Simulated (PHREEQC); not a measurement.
Part of a PHREEQC output (ion-association model, wateq4f.dat) (species under 1e-09 mol/kgw left out):

```
Initial solution 1.

-----------------------------Solution composition------------------------------

	Elements           Molality       Moles

	Cl                1.840e-03   1.840e-03
	Na                3.000e-04   3.000e-04
	Ni                9.200e-04   9.200e-04
	S(6)              1.950e-03   1.950e-03
	Zn                1.800e-03   1.800e-03

----------------------------Description of solution----------------------------

                                       pH  =   5.529      Charge balance
                                       pe  =   4.000
                        Activity of water  =   1.000
                 Ionic strength (mol/kgw)  =   8.640e-03
                       Mass of water (kg)  =   1.000e+00
                 Total alkalinity (eq/kg)  =   2.856e-16
                       Temperature (°C)  =  57.00
                  Electrical balance (eq)  =   4.311e-15
 Percent error, 100*(Cat-|An|)/(Cat+|An|)  =   0.00
                               Iterations  =   6
                                  Total H  = 1.110124e+02
                                  Total O  = 5.551402e+01

----------------------------Distribution of species----------------------------

                                               Log       Log       Log    mole V
   Species          Molality    Activity  Molality  Activity     Gamma  cm³/mol

   H+              3.238e-06   2.957e-06    -5.490    -5.529    -0.039      0.00
   OH-             2.964e-08   2.670e-08    -7.528    -7.574    -0.045     (0)
   H2O             5.551e+01   9.999e-01     1.744    -0.000     0.000     18.30
Cl            1.840e-03
   Cl-             1.820e-03   1.640e-03    -2.740    -2.785    -0.045     (0)
   ZnCl+           1.751e-05   1.579e-05    -4.757    -4.802    -0.045     (0)
   NiCl+           2.376e-06   2.144e-06    -5.624    -5.669    -0.045     (0)
   ZnCl2           3.039e-08   3.045e-08    -7.517    -7.516     0.001     (0)
   ZnOHCl          1.833e-08   1.837e-08    -7.737    -7.736     0.001     (0)
   NiCl2           1.274e-08   1.276e-08    -7.895    -7.894     0.001     (0)
Na            3.000e-04
   Na+             2.982e-04   2.693e-04    -3.526    -3.570    -0.044     (0)
   NaSO4-          1.813e-06   1.641e-06    -5.742    -5.785    -0.043     (0)
Ni            9.200e-04
   Ni+2            7.859e-04   5.206e-04    -3.105    -3.284    -0.179     (0)
   NiSO4           1.315e-04   1.317e-04    -3.881    -3.880     0.001     (0)
   NiCl+           2.376e-06   2.144e-06    -5.624    -5.669    -0.045     (0)
   NiOH+           2.055e-07   1.853e-07    -6.687    -6.732    -0.045     (0)
   NiCl2           1.274e-08   1.276e-08    -7.895    -7.894     0.001     (0)
   Ni(SO4)2-2      8.431e-09   5.584e-09    -8.074    -8.253    -0.179     (0)
S(6)          1.950e-03
   SO4-2           1.514e-03   1.012e-03    -2.820    -2.995    -0.175     (0)
   ZnSO4           2.959e-04   2.965e-04    -3.529    -3.528     0.001     (0)
   NiSO4           1.315e-04   1.317e-04    -3.881    -3.880     0.001     (0)
   Zn(SO4)2-2      2.948e-06   1.953e-06    -5.530    -5.709    -0.179     (0)
   NaSO4-          1.813e-06   1.641e-06    -5.742    -5.785    -0.043     (0)
   HSO4-           7.005e-07   6.327e-07    -6.155    -6.199    -0.044     (0)
   Ni(SO4)2-2      8.431e-09   5.584e-09    -8.074    -8.253    -0.179     (0)
Zn            1.800e-03
   Zn+2            1.480e-03   1.000e-03    -2.830    -3.000    -0.170     (0)
   ZnSO4           2.959e-04   2.965e-04    -3.529    -3.528     0.001     (0)
   ZnCl+           1.751e-05   1.579e-05    -4.757    -4.802    -0.045     (0)
   ZnOH+           3.682e-06   3.322e-06    -5.434    -5.479    -0.045     (0)
   Zn(SO4)2-2      2.948e-06   1.953e-06    -5.530    -5.709    -0.179     (0)
   ZnCl2           3.039e-08   3.045e-08    -7.517    -7.516     0.001     (0)
   ZnOHCl          1.833e-08   1.837e-08    -7.737    -7.736     0.001     (0)
   Zn(OH)2         1.437e-09   1.440e-09    -8.842    -8.842     0.001     (0)

------------------------------Saturation indices-------------------------------

  Phase               SI** log IAP   log K(330 K,   1 atm)

  Bianchite        -4.22     -5.99   -1.78  ZnSO4:6H2O
  Bunsenite        -2.98      7.77   10.75  NiO
  Goslarite        -4.27     -5.99   -1.73  ZnSO4:7H2O
  H2(g)           -19.06    -22.33   -3.27  H2
  H2O(g)           -0.76     -0.00    0.76  H2O
  Halite           -8.00     -6.35    1.65  NaCl
  Mirabilite      -10.37    -10.13    0.23  Na2SO4:10H2O
  Morenosite       -4.13     -6.28   -2.15  NiSO4:7H2O
  Ni(OH)2          -5.19      7.77   12.96  Ni(OH)2
  Ni4(OH)6SO4     -14.95     17.05   32.00  Ni4(OH)6SO4
  O2(g)           -35.33    -38.39   -3.06  O2
  Retgersite       -4.32     -6.28   -1.96  NiSO4:6H2O
  Thenardite       -9.91    -10.13   -0.22  Na2SO4
  Zincite(c)       -1.53      8.06    9.59  ZnO
  Zincosite        -7.64     -5.99    1.65  ZnSO4
  Zn(OH)2-a        -4.39      8.06   12.45  Zn(OH)2
  Zn(OH)2-b        -3.69      8.06   11.75  Zn(OH)2
  Zn(OH)2-c        -4.14      8.06   12.20  Zn(OH)2
  Zn(OH)2-e        -3.44      8.06   11.50  Zn(OH)2
  Zn(OH)2-g        -3.65      8.06   11.71  Zn(OH)2
  Zn2(OH)2SO4      -5.44      2.06    7.50  Zn2(OH)2SO4
  Zn2(OH)3Cl       -7.40      7.80   15.20  Zn2(OH)3Cl
  Zn3O(SO4)2      -18.55     -3.93   14.62  ZnO:2ZnSO4
  Zn4(OH)6SO4     -10.22     18.18   28.40  Zn4(OH)6SO4
  Zn5(OH)8Cl2     -14.84     23.66   38.50  Zn5(OH)8Cl2
  ZnCl2           -14.36     -8.57    5.79  ZnCl2
  ZnMetal         -34.14    -11.00   23.14  Zn
  ZnO(a)           -3.25      8.06   11.31  ZnO
  ZnSO4:H2O        -4.67     -5.99   -1.33  ZnSO4:H2O

**For a gas, SI = log10(fugacity). Fugacity = pressure * phi / 1 atm.
  For ideal gases, phi = 1.
```

Q: What share of the Zn does its main species hold, and what mean charge does dissolved Zn carry?

A: Zn+2 holds 82 % of the Zn; over all its species the charge per Zn is 1.65.

This is a speciation only: nothing precipitates in the calculation. Complexes and solids missing from the database can't appear. Away from 25 °C the constants follow the database's enthalpies or fits; those with neither stay at their 25 °C values. Rows of some solids may be left out of the saturation table. The pe isn't typed and stays at its default of 4, so the indices of metals, sulfur and redox gases mean little. Solids whose constants lack an enthalpy keep their 25 °C log K in the table.
